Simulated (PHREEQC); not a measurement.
0.015 g of hydrous ferric oxide (600 m²/g; 0.2 weak and 0.005 strong sites per Fe, Dzombak-Morel constants, diffuse double layer) in 1 kg of water with 0.01 mol/kgw of an inert sodium salt and 0.031 mmol/kgw CdCl2, at 25 °C; the pH is set by adding NaOH or the inert anion's acid. O2 is buffered at 0.21 atm. The system is closed to CO2. No solid was allowed to form.

Base run: PHREEQC, ion-association model, wateq4f.dat. Each further column changes one thing. The table gives surface charge σ (C/m²).

```tsv
pH	base	background salt from 0.01 to 0.001 mol/kgw	oxide from 0.015 to 0.075 g/kgw	6.4e-06 mol/kgw NiCl2 added
3	0.325	…	0.325	0.325
3.75	0.246	…	0.246	0.246
4.5	0.160	0.080	0.161	0.161
4.88	0.124	…	0.124	0.124
5.62	0.070	…	0.070	0.070
6.38	0.036	0.013	0.036	0.036
7.12	0.017	…	0.016	0.017
7.5	0.012	0.004	0.011	0.013
8.25	0.008	0.003	0.003	0.010
9	0.007	0.003	-0.007	0.009
```

**Question.** Complete the blanks.

**Answer.** 
- 3, background salt from 0.01 to 0.001 mol/kgw: 0.254
- 3.75, background salt from 0.01 to 0.001 mol/kgw: 0.146
- 4.88, background salt from 0.01 to 0.001 mol/kgw: 0.058
- 5.62, background salt from 0.01 to 0.001 mol/kgw: 0.029
- 7.12, background salt from 0.01 to 0.001 mol/kgw: 0.006

The oxide is taken as insoluble; below pH 4 it would dissolve. In at least one series the solution becomes supersaturated in solids that the run did not let form, among them Ni(OH)2.
